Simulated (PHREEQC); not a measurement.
**Acid mine or pickling water (model solution)**

Synthetic water in mmol/kgw, 20 °C, pH 3.67, pe 12.1: Na 7.35; K 2.26; Ca 1.76; Mg 0.784; Cl 5.09; S(6) 4.85; Pb 0.00285; Mn(2) 0.0357.

Na is adjusted to close the charge balance.
Valence states are taken as typed.

Equilibrium calculation in PHREEQC: ion-association model, phreeqc.dat.

Problem. Give the saturation index SI = log(IAP/K) of Gypsum (CaSO4:2H2O), Anglesite (PbSO4), Sylvite (KCl), before anything precipitates. Which could form?

Solution. Gypsum -1.11; Anglesite -0.86; Sylvite -5.94. All of them are undersaturated. (pH 3.67.)

A positive SI says that a solid can form, not how fast.
